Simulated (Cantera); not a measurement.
Charge: 1 mol Si₃N₄, 4.7 mol H₂O, 3.8 mol N₂.

Cantera equilibrium calculation (NASA polynomials, part measured and part estimated; ideal gas, pure solids and liquids). Candidate condensed phases: H₂O, Si, SiO₂, Si₂N₂O, Si₃N₄; 35 gas species. Mutual solubility and eutectic melting of coexisting phases are not modelled. The tables hold silica as quartz up to 1696 K and as liquid above; real silica turns to tridymite and cristobalite and melts near 1996 K. Gases not in the tables: Si(OH)₄. Kinetics and transport are ignored.

Q: What condenses at these points (T in K, P in Pa): (1050, 0.10); (1200, 68000); (1300, 0.10); (1350, 320); (1300, 1000000)?

A: 
```
T (K)  P in Pa  condensed phases  Si condensed (%)
-----  -------  ----------------  ----------------
1050      0.10     SiO₂ + Si₂N₂O             100.0
1200     68000     SiO₂ + Si₂N₂O             100.0
1300      0.10              SiO₂              56.7
1350       320     SiO₂ + Si₂N₂O             100.0
1300   1000000     SiO₂ + Si₂N₂O             100.0
```
